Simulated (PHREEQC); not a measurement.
PHREEQC input (ion-association model, phreeqc.dat):

```
SOLUTION_MASTER_SPECIES
  Tma  Tma+  0  Tma  74.145  # tetramethylammonium, taken as a free cation
SOLUTION_SPECIES
  Tma+ = Tma+
    -log_k 0
    -gamma 4.0 0
SOLUTION 1
  temp 20
  units mmol/kgw
  pH 7 charge
  F 11.21
  Tma 0.21
END
```

Output (species under 1e-08 mol/kgw left out):

```
Initial solution 1.

-----------------------------Solution composition------------------------------

	Elements           Molality       Moles

	F                 1.121e-02   1.121e-02
	Tma               2.100e-04   2.100e-04

----------------------------Description of solution----------------------------

                                       pH  =   2.617      Charge balance
                                       pe  =   4.000
    Specific Conductance (µS/cm,  20°C)  = 886
                        Density (g/cm³)  =   0.99834
                               Volume (L)  =   1.00190
                        Activity of water  =   1.000
                 Ionic strength (mol/kgw)  =   2.758e-03
                       Mass of water (kg)  =   1.000e+00
                 Total alkalinity (eq/kg)  =  -1.100e-02
                       Temperature (°C)  =  20.00
                  Electrical balance (eq)  =  -5.109e-14
 Percent error, 100*(Cat-|An|)/(Cat+|An|)  =  -0.00
                               Iterations  =   7
                                  Total H  = 1.110234e+02
                                  Total O  = 5.550622e+01

----------------------------Distribution of species----------------------------

                                               Log       Log       Log    mole V
   Species          Molality    Activity  Molality  Activity     Gamma  cm³/mol

   H+              2.548e-03   2.417e-03    -2.594    -2.617    -0.023      0.00
   H2O             5.551e+01   9.998e-01     1.744    -0.000     0.000     18.05
F             1.121e-02
   HF              8.369e-03   8.375e-03    -2.077    -2.077     0.000     12.26
   F-              2.676e-03   2.526e-03    -2.573    -2.598    -0.025     -1.37
   HF2-            8.241e-05   7.783e-05    -4.084    -4.109    -0.025     21.83
Tma           2.100e-04
   Tma+            2.100e-04   1.983e-04    -3.678    -3.703    -0.025     (0)

------------------------------Saturation indices-------------------------------

  Phase               SI** log IAP   log K(293 K,   1 atm)

  H2(g)           -13.27    -16.36   -3.09  H2
  H2O(g)           -1.63     -0.00    1.63  H2O
  O2(g)           -58.44    -61.30   -2.85  O2

**For a gas, SI = log10(fugacity). Fugacity = pressure * phi / 1 atm.
  For ideal gases, phi = 1.
```

Precipitation was switched off in this run. (CH3)4N+ isn't in the database: it is added as a free cation with an ion size of 4 Å. Rows of some solids may be left out of the saturation table. The pe isn't typed and stays at its default of 4, so the indices of metals, sulfur and redox gases mean little. The printed conductance leaves out ions that have no diffusion coefficient in the database.
